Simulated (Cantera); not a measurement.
A closed system holds: 1 mol FeS, 0.088 mol H2S, 0.15 mol O2.

These are equilibrium values from Cantera (NASA tables, ideal gas, pure condensed phases), not measurements of a reactor. Candidate condensed phases: Fe, FeO, Fe(OH)2, Fe(OH)3, FeS, FeSO4, FeS2, Fe2O3, Fe2(SO4)3, Fe3O4, H2O, H2SO4, S; 22 gas species. Metal and sulfide melt together well below either melting point, which pure phases cannot show. Mutual solubility and eutectic melting of coexisting phases are not modelled. The tables' stoichiometric FeO is somewhat more stable than real wüstite, so its field is too wide. FeO, FeS: taken at fixed stoichiometry. Kinetics and transport are ignored.

**Question.** What condenses at these points (T in K, P in Pa): (1250, 1000); (1125, 26000); (1275, 3000); (1150, 8800); (1200, 1000); (1075, 1000)?

**Answer.** 
```json
[
 {"T (K)": "1250", "P in Pa": "1000", "condensed phases": "FeO + FeS", "Fe condensed (%)": "100.0"},
 {"T (K)": "1125", "P in Pa": "26000", "condensed phases": "FeS + Fe3O4", "Fe condensed (%)": "100.0"},
 {"T (K)": "1275", "P in Pa": "3000", "condensed phases": "FeO + FeS + Fe3O4", "Fe condensed (%)": "100.0"},
 {"T (K)": "1150", "P in Pa": "8800", "condensed phases": "FeS + Fe3O4", "Fe condensed (%)": "100.0"},
 {"T (K)": "1200", "P in Pa": "1000", "condensed phases": "FeS + Fe3O4", "Fe condensed (%)": "100.0"},
 {"T (K)": "1075", "P in Pa": "1000", "condensed phases": "FeS + Fe3O4", "Fe condensed (%)": "100.0"}
]
```
